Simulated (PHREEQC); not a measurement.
## Acid mine or pickling water

A made-up water analysis in mg/L, 25 °C, pH 1.9, pe 10.9: Na 84.9; K 229; Ca 642; Mg 2.69; Cl 212; S(6) as SO4 5370; Cu(2) 12.1.

Valence states are taken as typed.

All values are PHREEQC results (ion-association model, wateq4f.dat), not measurements.

Q: Give the saturation index SI = log(IAP/K) of Chalcanthite (CuSO4:5H2O), Mirabilite (Na2SO4:10H2O), Gypsum (CaSO4:2H2O), Epsomite (MgSO4:7H2O), before anything precipitates. Which could form?

A: Chalcanthite -3.71; Mirabilite -5.97; Gypsum +0.14; Epsomite -4.47. Supersaturated: Gypsum. (pH 1.90.)

A positive SI says that a solid can form, not how fast.
